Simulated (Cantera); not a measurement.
Cantera run, input and output.

```python
import numpy as np
import cantera as ct

gas = ct.Solution("gri30.yaml")
gas.TPX = 525, 101325, {'C2H6': 1, 'O2': 5.47, 'N2': 20.6}
inlet = ct.Reservoir(gas, clone=True)
gas.equilibrate("HP")  # start burning
reactor = ct.IdealGasConstPressureReactor(gas, energy="on", clone=False)
exhaust = ct.Reservoir(gas, clone=True)
tau = [0.41, 0.14, 0.048, 0.017, 0.0058, 0.002, 0.00069, 0.00024, 8.2e-05, 2.8e-05][0]
for a, b in ((inlet, reactor), (reactor, exhaust)):
    ct.MassFlowController(a, b, mdot=lambda t: reactor.mass / tau)
net = ct.ReactorNet([reactor])
show = ['C2H6', 'O2', 'HCN', 'C2H2', 'C2H']

rows = []
print(f"{'tau/s':>10s}{'T/K':>9s}" + "".join(f"{s:>11s}" for s in show))
for tau in [0.41, 0.14, 0.048, 0.017, 0.0058, 0.002, 0.00069, 0.00024, 8.2e-05, 2.8e-05]:
    net.initial_time = 0.0
    net.advance(30 * tau)
    before = gas.X
    net.advance(40 * tau)
    drift = np.max(np.abs(gas.X - before) / (gas.X + 1e-9))
    rows.append([gas.T, *gas[show].X, drift])
    print(f"{tau:10.3e}{gas.T:9.1f}" + "".join(f"{x:11.3e}" for x in gas[show].X))
```

It prints:

```
     tau/s      T/K       C2H6         O2        HCN       C2H2        C2H
 4.100e-01   1937.3  2.055e-07  7.109e-02  1.078e-08  5.072e-07  8.144e-10
 1.400e-01   1933.4  5.132e-07  7.114e-02  1.181e-08  1.003e-06  1.961e-09
 4.800e-02   1925.3  1.180e-06  7.122e-02  1.308e-08  1.623e-06  4.083e-09
 1.700e-02   1911.1  2.522e-06  7.141e-02  1.486e-08  2.235e-06  7.156e-09
 5.800e-03   1886.6  5.459e-06  7.187e-02  1.931e-08  2.788e-06  1.087e-08
 2.000e-03   1848.8  1.199e-05  7.284e-02  3.162e-08  3.231e-06  1.398e-08
 6.900e-04   1792.8  2.829e-05  7.481e-02  6.106e-08  3.778e-06  1.590e-08
 2.400e-04   1711.1  8.015e-05  7.928e-02  1.281e-07  5.521e-06  1.798e-08
 8.200e-05    525.0  3.694e-02  2.021e-01  2.261e-23  7.458e-21  4.378e-48
 2.800e-05    525.0  3.694e-02  2.021e-01  1.241e-24  4.093e-22 -3.662e-53
```

Cantera simulation using GRI-Mech 3.0 (53 species, 325 reactions); the numbers are that mechanism's predictions, not measurements.
